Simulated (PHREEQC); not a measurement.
A made-up water analysis in mg/kgw, 38 °C, pH 3.59, pe 9.1:

| constituent | mg/kgw |
|---|---|
| Na | 95.6 |
| K | 1.53 |
| Ca | 34.3 |
| Mg | 6.45 |
| Cl | 40.4 |
| S(6) as SO4 | 283 |
| O(0) (dissolved oxygen) | 0.67 |

Valence states are taken as typed.

Equilibrium calculation in PHREEQC: ion-association model, wateq4f.dat.

Task: Give the saturation index SI = log(IAP/K) of Gypsum (CaSO4:2H2O), Epsomite (MgSO4:7H2O), before anything precipitates. Which could form?

Result: Gypsum -1.51; Epsomite -4.60. All of them are undersaturated. (pH 3.59.)

At this temperature some constants are extrapolated from 25 °C, and those without enthalpy data are left unchanged.
